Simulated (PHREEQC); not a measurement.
Copper plating or etch bath

Consider water at 4.7 °C with 0.16 mol CuCl2, 3.4e-05 mol HCl and 7.8e-05 mol KCl per kg of water. Closed to the air; pH follows from the charge balance.

Model: ion-association model, wateq4f.dat, run in PHREEQC.

Q: Give the saturation index SI = log(IAP/K) of Cu(OH)2 (Cu(OH)2), Tenorite (CuO), Atacamite (Cu2(OH)3Cl), before anything precipitates. Which could form?

A: Cu(OH)2 -2.28; Tenorite -1.26; Atacamite +1.02. Supersaturated: Atacamite. (pH 4.29.)

Constants without temperature data keep their 25 °C values here.

A positive SI says that a solid can form, not how fast.
